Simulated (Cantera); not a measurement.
A perfectly stirred reactor is fed with C₂H₆ : O₂ : N₂ = 1 : 3.54 : 13.3 (molar parts), equivalence ratio 0.99, at 0.300 bar; it is adiabatic with a 550 K inlet, and is followed from long to short residence time, starting on the burning branch (τ in s: 0.022, 0.0099, 0.0046, 0.0021, 0.00096, 0.00044, 0.0002, 9.3e-05, 4.3e-05, 2e-05, 8.9e-06).

Cantera simulation using GRI-Mech 3.0 (53 species, 325 reactions); the numbers are that mechanism's predictions, not measurements.

Problem. What does this change do: pressure from 0.300 bar to 14.0 bar?

Solution. 
| quantity | before | after |
|---|---|---|
| blow-out, bracketed by the residence times tried | burning at 0.200 ms, out at 93.0 µs | burning at 8.90 µs, the shortest tried |
| x(C₂H₆) at τ = 22.0 ms | 1.47e-6 | 7.80e-8 |
| x(O₂) at τ = 22.0 ms | 0.0186 | 0.00617 |
| x(CO) at τ = 22.0 ms | 0.0288 | 0.00978 |
| x(H) at τ = 22.0 ms | 0.00469 | 0.000282 |
| x(O) at τ = 22.0 ms | 0.00303 | 0.000241 |
| x(C₂H₆) at τ = 0.440 ms | 6.89e-5 | 3.65e-6 |
| x(O₂) at τ = 0.440 ms | 0.0304 | 0.0104 |
| x(CO) at τ = 0.440 ms | 0.0438 | 0.0153 |
| x(H) at τ = 0.440 ms | 0.0126 | 0.000666 |
| x(O) at τ = 0.440 ms | 0.00625 | 0.000516 |
The pressure lies above the range GRI-Mech 3.0 was tuned for (to about 10 atm).
